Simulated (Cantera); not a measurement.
Mixture: C2H4 : O2 : N2 = 1 : 4.29 : 29.1 (molar parts), equivalence ratio 0.70, at 7050 Torr, adiabatic and at constant volume. Ignition delay is the time to a rise of 400 K.

Model: GRI-Mech 3.0 (53 species, 325 reactions), integrated in Cantera. GRI-Mech 3.0 was tuned for natural gas; its chemistry of ethylene as a main component is partial and can be far from experiment.

**Question.** What does this change do: pressure from 7050 Torr to 750 Torr?

**Answer.** 
```json
[
 {"quantity": "delay at 1175 K", "before": "2.35 ms", "after": "0.755 ms"},
 {"quantity": "delay at 1275 K", "before": "0.207 ms", "after": "0.183 ms"},
 {"quantity": "delay at 1375 K", "before": "28.0 µs", "after": "91.6 µs"},
 {"quantity": "delay at 1475 K", "before": "9.95 µs", "after": "56.2 µs"},
 {"quantity": "delay at 1575 K", "before": "5.49 µs", "after": "38.1 µs"},
 {"quantity": "delay at 1675 K", "before": "3.57 µs", "after": "27.5 µs"},
 {"quantity": "apparent activation energy between 1475 and 1675 K", "before": "110 kJ/mol", "after": "73 kJ/mol"}
]
```

**Question.** What does this change do: pressure from 7050 Torr to 900 Torr?

**Answer.** 
```csv
quantity,before,after
delay at 1175 K,2.35 ms,0.811 ms
delay at 1275 K,0.207 ms,0.163 ms
delay at 1375 K,28.0 µs,78.6 µs
delay at 1475 K,9.95 µs,47.5 µs
delay at 1575 K,5.49 µs,32.0 µs
delay at 1675 K,3.57 µs,23.0 µs
apparent activation energy between 1475 and 1675 K,110 kJ/mol,74 kJ/mol
```

**Question.** What does this change do: pressure from 7050 Torr to 16500 Torr?

**Answer.** 
```csv
quantity,before,after
delay at 1175 K,2.35 ms,2.64 ms
delay at 1275 K,0.207 ms,0.293 ms
delay at 1375 K,28.0 µs,41.1 µs
delay at 1475 K,9.95 µs,8.24 µs
delay at 1575 K,5.49 µs,3.33 µs
delay at 1675 K,3.57 µs,1.91 µs
apparent activation energy between 1475 and 1675 K,110 kJ/mol,150 kJ/mol
```
The pressure lies above the range GRI-Mech 3.0 was tuned for (to about 10 atm).
